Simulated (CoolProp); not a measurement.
1-butene at 417.79 K and 1.47 MPa is throttled through a valve to 0.184 MPa with no heat exchange. Each further row changes one setting.

Values from CoolProp's reference Helmholtz-energy equation of state, Lemmon 2005. It is a short technical equation, of lower accuracy than the large ones.

| case | temperature change (K) | final density (kg/m³) |
|---|---|---|
| as stated | -13.2 | 3.13 |
| outlet pressure 0.0552 MPa | -14.5 | 0.929 |
| outlet pressure 0.239 MPa | -12.6 | 4.08 |
